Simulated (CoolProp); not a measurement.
A single-stage vapour-compression cycle with the fluid: evaporating at 271.15 K (dew point), condensing at 324.15 K (bubble point), superheat 2 K, subcooling 5 K, compressor efficiency 0.75, no pressure losses. The same conditions are run with several fluids, on thermodynamics alone (safety and materials aside).

Computed with CoolProp (reference Helmholtz-energy equation of state of each fluid (R1233zd(E): Akasaka 2022; c-C4F8 (RC318): Platzer 1990; R1234yf: Lemmon 2022; R236EA: Rui 2013; propylene: Lemmon 2013; R1132(E): Akasaka 2024)). The equations of Platzer and Polt are older, rougher fits.

Rank R1233zd(E), c-C4F8 (RC318), R1234yf, R236EA, propylene, R1132(E) by cooling COP, highest first.

R1233zd(E) (3.21), R236EA (3.00), propylene (2.90), R1234yf (2.78), R1132(E) (2.75), c-C4F8 (RC318) (2.66)

```csv
fluid,pressure ratio,discharge temperature (K),refrigerating effect (kJ/kg),volumetric capacity (kJ/m³)
R1233zd(E),6.82,337.2,148,387
c-C4F8 (RC318),5.59,324.2,63.6,701
R1234yf,4.52,330.0,100,1640
R236EA,6.53,324.3,111,550
propylene,3.81,347.6,257,2950
R1132(E),4.02,356.8,165,4120
```

The compression ends wet for: c-C4F8 (RC318).
